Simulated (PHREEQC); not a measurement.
PHREEQC input (ion-association model, wateq4f.dat):

```
SOLUTION 1
  temp 20
  units mol/kgw
  pH 7 charge
  Cl 0.19
  N(-3) 0.19
  F 0.00044
  Na 0.00044
END
```

Output:

```
Initial solution 1.

-----------------------------Solution composition------------------------------

	Elements           Molality       Moles

	Cl                1.900e-01   1.900e-01
	F                 4.400e-04   4.400e-04
	N(-3)             1.900e-01   1.900e-01
	Na                4.400e-04   4.400e-04

----------------------------Description of solution----------------------------

                                       pH  =   5.233      Charge balance
                                       pe  =   4.000
                        Activity of water  =   0.994
                 Ionic strength (mol/kgw)  =   1.904e-01
                       Mass of water (kg)  =   1.000e+00
                 Total alkalinity (eq/kg)  =   2.311e-16
                       Temperature (°C)  =  20.00
                  Electrical balance (eq)  =  -1.470e-15
 Percent error, 100*(Cat-|An|)/(Cat+|An|)  =  -0.00
                               Iterations  =   7
                                  Total H  = 1.117724e+02
                                  Total O  = 5.550622e+01

----------------------------Distribution of species----------------------------

                                               Log       Log       Log    mole V
   Species          Molality    Activity  Molality  Activity     Gamma  cm³/mol

   H+              7.302e-06   5.847e-06    -5.137    -5.233    -0.097      0.00
   OH-             1.619e-09   1.154e-09    -8.791    -8.938    -0.147     (0)
   H2O             5.551e+01   9.935e-01     1.744    -0.003     0.000     18.05
Cl            1.900e-01
   Cl-             1.900e-01   1.363e-01    -0.721    -0.865    -0.144     (0)
F             4.400e-04
   F-              4.375e-04   3.118e-04    -3.359    -3.506    -0.147     (0)
   HF              2.394e-06   2.502e-06    -5.621    -5.602     0.019     (0)
   NaF             5.652e-08   5.905e-08    -7.248    -7.229     0.019     (0)
   HF2-            4.027e-09   2.870e-09    -8.395    -8.542    -0.147     (0)
   H2F2            1.865e-11   1.949e-11   -10.729   -10.710     0.019     (0)
H(0)          4.874e-22
   H2              2.437e-22   2.546e-22   -21.613   -21.594     0.019     (0)
N(-3)         1.900e-01
   NH4+            1.900e-01   1.426e-01    -0.721    -0.846    -0.125     (0)
   NH3             9.699e-06   9.699e-06    -5.013    -5.013     0.000     (0)
Na            4.400e-04
   Na+             4.399e-04   3.291e-04    -3.357    -3.483    -0.126     (0)
   NaF             5.652e-08   5.905e-08    -7.248    -7.229     0.019     (0)
O(0)          0.000e+00
   O2              0.000e+00   0.000e+00   -50.858   -50.839     0.019     (0)

------------------------------Saturation indices-------------------------------

  Phase               SI** log IAP   log K(293 K,   1 atm)

  H2(g)           -18.47    -21.59   -3.13  H2
  H2O(g)           -1.64     -0.00    1.64  H2O
  Halite           -5.92     -4.35    1.57  NaCl
  NH3(g)           -6.89     -5.01    1.87  NH3
  O2(g)           -47.98    -50.84   -2.85  O2

**For a gas, SI = log10(fugacity). Fugacity = pressure * phi / 1 atm.
  For ideal gases, phi = 1.
```

Precipitation was switched off in this run. Rows of some solids may be left out of the saturation table. The pe isn't typed and stays at its default of 4, so the indices of metals, sulfur and redox gases mean little.
